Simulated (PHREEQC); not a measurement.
**Arsenic or selenium liquor (model solution)**

Solution (7.5 °C): 0.00024 mol H3AsO3, 0.00028 mol H3PO4 and 0.02 mol CaCl2 per kg of water. Closed to the air; pH follows from the charge balance.

The numbers come from PHREEQC with the ion-association model, wateq4f.dat.

No solid was allowed to form.

Question: What pH does the model give?

Answer: pH 3.63.

Question: In which forms is P present?

Answer: H2PO4- 84 %, CaH2PO4+ 14 %, H3PO4 1.9 % of the P.

Complexes and solids missing from the database can't appear. H3PO4, which wateq4f.dat lacks, is added to it with the constant of phreeqc.dat. Away from 25 °C the constants follow the database's enthalpies or fits; those with neither stay at their 25 °C values.
